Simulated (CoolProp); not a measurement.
A single-stage vapour-compression cycle with the fluid: evaporating at 249.15 K (dew point), condensing at 314.15 K (bubble point), superheat 2 K, subcooling 5 K, compressor efficiency 0.65, no pressure losses. The same conditions are run with several fluids, on thermodynamics alone (safety and materials aside).

Values from CoolProp's reference Helmholtz-energy equation of state of each fluid (R11: Jacobsen 1992; R1234ze(E): Thol 2016; ammonia: Gao 2020; trans-2-butene: Lemmon 2005; R1336mzz(E): Akasaka 2023; isopentane: Lemmon 2006).

### Question
Rank R11, R1234ze(E), ammonia, trans-2-butene, R1336mzz(E), isopentane by cooling COP, highest first.

### Answer
R11 (2.09), trans-2-butene (2.00), isopentane (1.96), ammonia (1.93), R1234ze(E) (1.83), R1336mzz(E) (1.79)

```json
[
 {"fluid": "R11", "pressure ratio": "14.1", "discharge temperature (K)": "374.6", "refrigerating effect (kJ/kg)": "147", "volumetric capacity (kJ/m³)": "125"},
 {"fluid": "R1234ze(E)", "pressure ratio": "9.72", "discharge temperature (K)": "337.2", "refrigerating effect (kJ/kg)": "120", "volumetric capacity (kJ/m³)": "548"},
 {"fluid": "ammonia", "pressure ratio": "10.1", "discharge temperature (K)": "500.3", "refrigerating effect (kJ/kg)": "1070", "volumetric capacity (kJ/m³)": "1430"},
 {"fluid": "trans-2-butene", "pressure ratio": "10.7", "discharge temperature (K)": "350.6", "refrigerating effect (kJ/kg)": "295", "volumetric capacity (kJ/m³)": "284"},
 {"fluid": "R1336mzz(E)", "pressure ratio": "14.5", "discharge temperature (K)": "325.2", "refrigerating effect (kJ/kg)": "97.2", "volumetric capacity (kJ/m³)": "175"},
 {"fluid": "isopentane", "pressure ratio": "14.4", "discharge temperature (K)": "333.6", "refrigerating effect (kJ/kg)": "252", "volumetric capacity (kJ/m³)": "95.4"}
]
```
